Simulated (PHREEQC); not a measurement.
PHREEQC input (ion-association model, phreeqc.dat):

```
SOLUTION 1
  temp 8.4
  units mol/kgw
  pH 7 charge
  S(6) 0.077
  Cu(2) 0.077
  Cl 0.00022
END
```

Output (species under 1e-10 mol/kgw left out):

```
Initial solution 1.

-----------------------------Solution composition------------------------------

	Elements           Molality       Moles

	Cl                2.200e-04   2.200e-04
	Cu(2)             7.700e-02   7.700e-02
	S(6)              7.700e-02   7.700e-02

----------------------------Description of solution----------------------------

                                       pH  =   4.043      Charge balance
                                       pe  =   4.000
    Specific Conductance (µS/cm,   8°C)  = 4837
                        Density (g/cm³)  =   1.01232
                               Volume (L)  =   0.99998
                        Activity of water  =   0.998
                 Ionic strength (mol/kgw)  =   1.688e-01
                       Mass of water (kg)  =   1.000e+00
                 Total alkalinity (eq/kg)  =  -2.200e-04
                       Temperature (°C)  =   8.40
                  Electrical balance (eq)  =   1.943e-16
 Percent error, 100*(Cat-|An|)/(Cat+|An|)  =   0.00
                               Iterations  =  10
                                  Total H  = 1.110127e+02
                                  Total O  = 5.581422e+01

----------------------------Distribution of species----------------------------

                                               Log       Log       Log    mole V
   Species          Molality    Activity  Molality  Activity     Gamma  cm³/mol

   H+              1.121e-04   9.058e-05    -3.950    -4.043    -0.093      0.00
   H2O             5.551e+01   9.980e-01     1.744    -0.001     0.000     18.02
Cl            2.200e-04
   Cl-             2.163e-04   1.587e-04    -3.665    -3.799    -0.134     17.57
   CuCl+           3.651e-06   2.689e-06    -5.438    -5.570    -0.133      6.61
   CuCl2           1.823e-10   1.895e-10    -9.739    -9.722     0.017      5.87
Cu(2)         7.700e-02
   Cu+2            4.219e-02   1.488e-02    -1.375    -1.827    -0.453    -25.89
   CuSO4           3.480e-02   3.618e-02    -1.458    -1.442     0.017     10.39
   CuCl+           3.651e-06   2.689e-06    -5.438    -5.570    -0.133      6.61
   CuOH+           2.226e-06   1.639e-06    -5.652    -5.785    -0.133     (0)
   Cu2(OH)2+2      6.172e-07   2.053e-07    -6.210    -6.688    -0.478     (0)
   Cu(OH)2         3.630e-08   3.774e-08    -7.440    -7.423     0.017     (0)
   CuCl2           1.823e-10   1.895e-10    -9.739    -9.722     0.017      5.87
S(6)          7.700e-02
   SO4-2           4.209e-02   1.344e-02    -1.376    -1.871    -0.496     12.54
   CuSO4           3.480e-02   3.618e-02    -1.458    -1.442     0.017     10.39
   HSO4-           1.114e-04   8.463e-05    -3.953    -4.072    -0.119     38.99

------------------------------Saturation indices-------------------------------

  Phase               SI** log IAP   log K(281 K,   1 atm)

  H2(g)           -16.11    -19.16   -3.05  H2
  H2O(g)           -1.96     -0.00    1.96  H2O
  O2(g)           -56.99    -59.74   -2.75  O2

**For a gas, SI = log10(fugacity). Fugacity = pressure * phi / 1 atm.
  For ideal gases, phi = 1.
```

Precipitation was switched off in this run. Complexes and solids missing from the database can't appear. Constants without temperature data keep their 25 °C values here. Rows of some solids may be left out of the saturation table. The pe isn't typed and stays at its default of 4, so the indices of metals, sulfur and redox gases mean little. Solids whose constants lack an enthalpy keep their 25 °C log K in the table.
